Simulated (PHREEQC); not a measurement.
Part of a PHREEQC output (ion-association model, wateq4f.dat) (species under 1e-09 mol/kgw left out):

```
Initial solution 1.

-----------------------------Solution composition------------------------------

	Elements           Molality       Moles

	C(4)              5.900e-03   5.900e-03
	Cl                5.100e-04   5.100e-04
	Na                6.598e-03   6.598e-03
	P                 9.400e-05   9.400e-05

----------------------------Description of solution----------------------------

                                       pH  =   7.980      Charge balance
                                       pe  =   4.000
                        Activity of water  =   1.000
                 Ionic strength (mol/kgw)  =   6.672e-03
                       Mass of water (kg)  =   1.000e+00
                 Total alkalinity (eq/kg)  =   5.994e-03
                       Total CO2 (mol/kg)  =   5.900e-03
                       Temperature (°C)  =  80.00
                  Electrical balance (eq)  =   4.750e-18
 Percent error, 100*(Cat-|An|)/(Cat+|An|)  =   0.00
                               Iterations  =   7
                                  Total H  = 1.110182e+02
                                  Total O  = 5.552420e+01

----------------------------Distribution of species----------------------------

                                               Log       Log       Log    mole V
   Species          Molality    Activity  Molality  Activity     Gamma  cm³/mol

   OH-             2.572e-05   2.332e-05    -4.590    -4.632    -0.043     (0)
   H+              1.142e-08   1.047e-08    -7.942    -7.980    -0.037      0.00
   H2O             5.551e+01   9.998e-01     1.744    -0.000     0.000     18.54
C(4)          5.900e-03
   HCO3-           5.665e-03   5.159e-03    -2.247    -2.287    -0.041     (0)
   CO2             1.176e-04   1.178e-04    -3.930    -3.929     0.001     (0)
   CO3-2           5.361e-05   3.689e-05    -4.271    -4.433    -0.162     (0)
   NaCO3-          4.658e-05   4.243e-05    -4.332    -4.372    -0.041     (0)
   NaHCO3          1.720e-05   1.723e-05    -4.764    -4.764     0.001     (0)
Cl            5.100e-04
   Cl-             5.100e-04   4.625e-04    -3.292    -3.335    -0.042     (0)
Na            6.598e-03
   Na+             6.533e-03   5.938e-03    -2.185    -2.226    -0.042     (0)
   NaCO3-          4.658e-05   4.243e-05    -4.332    -4.372    -0.041     (0)
   NaHCO3          1.720e-05   1.723e-05    -4.764    -4.764     0.001     (0)
   NaHPO4-         7.402e-07   6.741e-07    -6.131    -6.171    -0.041     (0)
P             9.400e-05
   HPO4-2          8.493e-05   5.822e-05    -4.071    -4.235    -0.164     (0)
   H2PO4-          8.314e-06   7.572e-06    -5.080    -5.121    -0.041     (0)
   NaHPO4-         7.402e-07   6.741e-07    -6.131    -6.171    -0.041     (0)
   PO4-3           1.482e-08   6.337e-09    -7.829    -8.198    -0.369     (0)

------------------------------Saturation indices-------------------------------

  Phase               SI** log IAP   log K(353 K,   1 atm)

  CO2(g)           -2.03     -3.93   -1.90  CO2
  H2(g)           -23.96    -27.31   -3.35  H2
  H2O(g)           -0.31     -0.00    0.31  H2O
  Halite           -7.25     -5.56    1.69  NaCl
  Nahcolite        -4.39     -4.51   -0.12  NaHCO3
  Natron           -9.37     -8.89    0.49  Na2CO3:10H2O
  O2(g)           -19.67    -22.77   -3.11  O2
  Thermonatrite    -8.69     -8.89   -0.19  Na2CO3:H2O
  Trona           -10.55    -13.40   -2.85  NaHCO3:Na2CO3:2H2O

**For a gas, SI = log10(fugacity). Fugacity = pressure * phi / 1 atm.
  For ideal gases, phi = 1.
```

Q: What share of the C does its main species hold, and what mean charge does dissolved C carry?

A: HCO3- holds 96 % of the C; over all its species the charge per C is -0.99.

Precipitation was switched off in this run. Species that the database lacks are ignored. H3PO4, which wateq4f.dat lacks, is added to it with the constant of phreeqc.dat. At this temperature some constants are extrapolated from 25 °C, and those without enthalpy data are left unchanged. Rows of some solids may be left out of the saturation table. The pe isn't typed and stays at its default of 4, so the indices of metals, sulfur and redox gases mean little. Solids whose constants lack an enthalpy keep their 25 °C log K in the table.
